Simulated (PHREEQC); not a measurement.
Part of a PHREEQC output (ion-association model, phreeqc.dat) (species under 1e-09 mol/kgw left out):

```
Initial solution 1.

-----------------------------Solution composition------------------------------

	Elements           Molality       Moles

	Ca                1.600e-04   1.600e-04
	Cl                3.200e-04   3.200e-04
	S(6)              4.900e-02   4.900e-02
	Zn                4.900e-02   4.900e-02

----------------------------Description of solution----------------------------

                                       pH  =   5.605      Charge balance
                                       pe  =   4.000
    Specific Conductance (µS/cm,  25°C)  = 4539
                        Density (g/cm³)  =   1.00487
                               Volume (L)  =   1.00304
                        Activity of water  =   0.999
                 Ionic strength (mol/kgw)  =   1.067e-01
                       Mass of water (kg)  =   1.000e+00
                 Total alkalinity (eq/kg)  =   5.253e-15
                       Temperature (°C)  =  25.00
                  Electrical balance (eq)  =  -1.181e-10
 Percent error, 100*(Cat-|An|)/(Cat+|An|)  =  -0.00
                               Iterations  =  10
                                  Total H  = 1.110124e+02
                                  Total O  = 5.570222e+01

----------------------------Distribution of species----------------------------

                                               Log       Log       Log    mole V
   Species          Molality    Activity  Molality  Activity     Gamma  cm³/mol

   H+              3.022e-06   2.486e-06    -5.520    -5.605    -0.085      0.00
   OH-             5.375e-09   4.067e-09    -8.270    -8.391    -0.121     -3.71
   H2O             5.551e+01   9.988e-01     1.744    -0.001     0.000     18.07
Ca            1.600e-04
   Ca+2            1.027e-04   3.940e-05    -3.988    -4.405    -0.416    -17.41
   CaSO4           5.729e-05   5.871e-05    -4.242    -4.231     0.011      7.50
   CaHSO4+         1.234e-09   9.594e-10    -8.909    -9.018    -0.109     (0)
Cl            3.200e-04
   Cl-             3.118e-04   2.375e-04    -3.506    -3.624    -0.118     18.35
   ZnCl+           8.196e-06   6.267e-06    -5.086    -5.203    -0.117    -14.09
   ZnOHCl          3.022e-08   3.098e-08    -7.520    -7.509     0.011     (0)
   ZnCl2           1.521e-09   1.559e-09    -8.818    -8.807     0.011    102.03
S(6)          4.900e-02
   SO4-2           2.298e-02   8.380e-03    -1.639    -2.077    -0.438     15.63
   ZnSO4           1.879e-02   1.926e-02    -1.726    -1.715     0.011     21.71
   Zn(SO4)2-2      3.588e-03   1.312e-03    -2.445    -2.882    -0.437    -11.24
   CaSO4           5.729e-05   5.871e-05    -4.242    -4.231     0.011      7.50
   HSO4-           2.605e-06   2.025e-06    -5.584    -5.693    -0.109     40.55
   CaHSO4+         1.234e-09   9.594e-10    -8.909    -9.018    -0.109     (0)
Zn            4.900e-02
   Zn+2            2.661e-02   9.802e-03    -1.575    -2.009    -0.434    -24.66
   ZnSO4           1.879e-02   1.926e-02    -1.726    -1.715     0.011     21.71
   Zn(SO4)2-2      3.588e-03   1.312e-03    -2.445    -2.882    -0.437    -11.24
   ZnCl+           8.196e-06   6.267e-06    -5.086    -5.203    -0.117    -14.09
   ZnOH+           5.553e-06   4.318e-06    -5.255    -5.365    -0.109     (0)
   ZnOHCl          3.022e-08   3.098e-08    -7.520    -7.509     0.011     (0)
   Zn(OH)2         1.944e-08   1.992e-08    -7.711    -7.701     0.011     (0)
   ZnCl2           1.521e-09   1.559e-09    -8.818    -8.807     0.011    102.03

------------------------------Saturation indices-------------------------------

  Phase               SI** log IAP   log K(298 K,   1 atm)

  Gypsum           -1.90     -6.48   -4.58  CaSO4:2H2O
  H2(g)           -19.26    -22.36   -3.10  H2
  H2O(g)           -1.50     -0.00    1.50  H2O
  O2(g)           -44.77    -47.66   -2.89  O2
  Zn(OH)2(e)       -2.30      9.20   11.50  Zn(OH)2

**For a gas, SI = log10(fugacity). Fugacity = pressure * phi / 1 atm.
  For ideal gases, phi = 1.
```

Q: What share of the S does its main species hold, and what mean charge does dissolved S carry?

A: SO4-2 holds 47 % of the S; over all its species the charge per S is -1.08.

Precipitation was switched off in this run. Complexes and solids missing from the database can't appear. Rows of some solids may be left out of the saturation table. The pe isn't typed and stays at its default of 4, so the indices of metals, sulfur and redox gases mean little. The printed conductance leaves out ions that have no diffusion coefficient in the database.
